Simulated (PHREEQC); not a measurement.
PHREEQC input (ion-association model, phreeqc.dat):

```
SOLUTION 1
  temp 25
  units mg/L
  pH 3.19
  pe 12.6
  Na 546
  K 107
  Ca 387
  Mg 137
  Cl 801
  S(6) 1780 as SO4
  Pb 2.83
END
```

Output (species under 1e-08 mol/kgw left out):

```
Initial solution 1.

-----------------------------Solution composition------------------------------

	Elements           Molality       Moles

	Ca                9.692e-03   9.692e-03
	Cl                2.268e-02   2.268e-02
	K                 2.747e-03   2.747e-03
	Mg                5.656e-03   5.656e-03
	Na                2.384e-02   2.384e-02
	Pb                1.371e-05   1.371e-05
	S(6)              1.860e-02   1.860e-02

----------------------------Description of solution----------------------------

                                       pH  =   3.190
                                       pe  =  12.600
    Specific Conductance (µS/cm,  25°C)  = 5257
                        Density (g/cm³)  =   1.00034
                               Volume (L)  =   1.00344
                        Activity of water  =   0.999
                 Ionic strength (mol/kgw)  =   7.194e-02
                       Mass of water (kg)  =   1.000e+00
                 Total alkalinity (eq/kg)  =  -1.198e-03
                       Temperature (°C)  =  25.00
                  Electrical balance (eq)  =  -1.368e-03
 Percent error, 100*(Cat-|An|)/(Cat+|An|)  =  -1.41
                               Iterations  =   6
                                  Total H  = 1.110136e+02
                                  Total O  = 5.558061e+01

----------------------------Distribution of species----------------------------

                                               Log       Log       Log    mole V
   Species          Molality    Activity  Molality  Activity     Gamma  cm³/mol

   H+              7.697e-04   6.457e-04    -3.114    -3.190    -0.076      0.00
   H2O             5.551e+01   9.987e-01     1.744    -0.001     0.000     18.07
Ca            9.692e-03
   Ca+2            6.935e-03   2.972e-03    -2.159    -2.527    -0.368    -17.53
   CaSO4           2.742e-03   2.788e-03    -2.562    -2.555     0.007      7.50
   CaHSO4+         1.479e-05   1.183e-05    -4.830    -4.927    -0.097     (0)
Cl            2.268e-02
   Cl-             2.268e-02   1.791e-02    -1.644    -1.747    -0.102     18.29
   PbCl+           1.889e-06   1.511e-06    -5.724    -5.821    -0.097      8.09
   PbCl2           4.219e-08   4.290e-08    -7.375    -7.368     0.007     34.97
K             2.747e-03
   K+              2.651e-03   2.089e-03    -2.577    -2.680    -0.103      9.20
   KSO4-           9.586e-05   7.743e-05    -4.018    -4.111    -0.093     34.33
Mg            5.656e-03
   Mg+2            3.677e-03   1.627e-03    -2.434    -2.789    -0.354    -21.23
   MgSO4           1.979e-03   2.012e-03    -2.704    -2.696     0.007      5.84
Na            2.384e-02
   Na+             2.323e-02   1.868e-02    -1.634    -1.729    -0.095     -1.15
   NaSO4-          6.113e-04   4.938e-04    -3.214    -3.306    -0.093     15.86
Pb            1.371e-05
   PbSO4           6.183e-06   6.287e-06    -5.209    -5.202     0.007     (0)
   Pb+2            5.171e-06   2.119e-06    -5.286    -5.674    -0.387    -14.93
   PbCl+           1.889e-06   1.511e-06    -5.724    -5.821    -0.097      8.09
   Pb(SO4)2-2      4.247e-07   1.741e-07    -6.372    -6.759    -0.387     (0)
   PbCl2           4.219e-08   4.290e-08    -7.375    -7.368     0.007     34.97
S(6)          1.860e-02
   SO4-2           1.273e-02   5.276e-03    -1.895    -2.278    -0.383     15.41
   CaSO4           2.742e-03   2.788e-03    -2.562    -2.555     0.007      7.50
   MgSO4           1.979e-03   2.012e-03    -2.704    -2.696     0.007      5.84
   NaSO4-          6.113e-04   4.938e-04    -3.214    -3.306    -0.093     15.86
   HSO4-           4.139e-04   3.312e-04    -3.383    -3.480    -0.097     40.49
   KSO4-           9.586e-05   7.743e-05    -4.018    -4.111    -0.093     34.33
   CaHSO4+         1.479e-05   1.183e-05    -4.830    -4.927    -0.097     (0)
   PbSO4           6.183e-06   6.287e-06    -5.209    -5.202     0.007     (0)
   Pb(SO4)2-2      4.247e-07   1.741e-07    -6.372    -6.759    -0.387     (0)

------------------------------Saturation indices-------------------------------

  Phase               SI** log IAP   log K(298 K,   1 atm)

  Anglesite        -0.16     -7.95   -7.79  PbSO4
  Gypsum           -0.22     -4.81   -4.58  CaSO4:2H2O
  H2(g)           -31.63    -34.73   -3.10  H2
  H2O(g)           -1.50     -0.00    1.50  H2O
  Halite           -5.05     -3.48    1.57  NaCl
  O2(g)           -20.03    -22.92   -2.89  O2
  Pb(OH)2          -7.45      0.70    8.15  Pb(OH)2
  Sylvite          -5.33     -4.43    0.90  KCl

**For a gas, SI = log10(fugacity). Fugacity = pressure * phi / 1 atm.
  For ideal gases, phi = 1.
```

This is a speciation only: nothing precipitates in the calculation. Complexes and solids missing from the database can't appear. Rows of some solids may be left out of the saturation table.
